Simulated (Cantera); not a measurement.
A closed system holds: 1 mol CH3SiCl3, 0.55 mol HCl, a varied amount of H2, equilibrated at 0.00133 bar.

Equilibrium computed with Cantera from the NASA thermochemical tables; the gas is ideal and each condensed phase is pure. Candidate condensed phases: C, C6H6, C7H8, C8H18, Si, SiC; 109 gas species. The feed counts by its element totals alone. The tables' values for SiCl3 are old estimates. The numbers say what is thermodynamically allowed, not how fast it happens.

Question: What condenses at these points (T in °C, n(H2) in mol): (1327, 600); (927, 430); (1927, 70); (1127, 780); (1727, 600); (1927, 780); (1727, 250)?

Answer: 
```
T (°C)  n(H2) in mol  condensed phases  Si condensed (%)
------  ------------  ----------------  ----------------
1327             600               SiC              99.6
927              430               SiC              99.9
1927              70                 C               0.0
1127             780               SiC              99.9
1727             600                 C               0.0
1927             780          gas only               0.0
1727             250           C + SiC              46.4
```
